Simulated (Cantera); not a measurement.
Cantera with NASA thermochemical tables; ideal gases at 1 bar, condensed phases pure. Values are per mole of reaction as written; species without (g) are pure solids or liquids, kept so even where they would boil at 1 bar.

2 BF3(g) + N2(g) → 2 NF3(g) + 2 B, with ΔH° = 2007.9 kJ and ΔS° = -167.1 J/K at 300 K.

How far is the shortcut ΔG° ≈ ΔH°(300 K) − T·ΔS°(300 K) from the full temperature-dependent value at 1598, 1798, 1998, 2198, 2398, 2598, 2798 K?


| T (K) | shortcut (kJ) | full (kJ) | difference (kJ) | difference in log10 K | condensed phases |
|---|---|---|---|---|---|
| 1598 | 2274.8 | 2250.8 | 24.0 | -0.79 | B(s) |
| 1798 | 2308.3 | 2277.0 | 31.2 | -0.91 | B(s) |
| 1998 | 2341.7 | 2302.5 | 39.2 | -1.02 | B(s) |
| 2198 | 2375.1 | 2327.3 | 47.7 | -1.13 | B(s) |
| 2398 | 2408.5 | 2349.5 | 59.0 | -1.28 | B(l) |
| 2598 | 2441.9 | 2364.6 | 77.3 | -1.56 | B(l) |
| 2798 | 2475.3 | 2379.0 | 96.3 | -1.80 | B(l) |
The shortcut ignores heat capacities and the phase changes listed.
